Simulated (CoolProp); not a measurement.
The fluid at 349.47 K and 0.104 MPa flows at 22 m/s in a round tube of 100 mm bore and 0.25 µm roughness, fully developed (64/Re and Nu = 3.66 if laminar; Colebrook and Gnielinski if turbulent). The same conditions are run with several fluids, on thermodynamics alone (safety and materials aside).

Values from CoolProp's reference Helmholtz-energy equation of state of each fluid (nitrogen: Span 2000; R124: de Vries 1995; R507A: Lemmon 2003; C2F6 (R116): Lemmon 2006; R1234yf: Lemmon 2022). Blends and air are pseudo-pure fits.

Q: Rank nitrogen, R124, R507A, C2F6 (R116), R1234yf by Reynolds number, highest first.

A: R124 (721000), C2F6 (R116) (665000), R1234yf (627000), R507A (550000), nitrogen (110000)

| fluid | Darcy friction factor | pressure drop (Pa/m) | heat-transfer coefficient (W/(m² K)) | mass flow (kg/h) |
|---|---|---|---|---|
| nitrogen | 0.0177 | 42.8 | 57.2 | 624 |
| R124 | 0.0124 | 149 | 151 | 3090 |
| R507A | 0.0130 | 112 | 131 | 2220 |
| C2F6 (R116) | 0.0125 | 151 | 160 | 3090 |
| R1234yf | 0.0127 | 127 | 154 | 2570 |

Transport values come from each fluid's own correlations; those of R124, C2F6 (R116), R1234yf are estimates that may be off by 10 % or more.
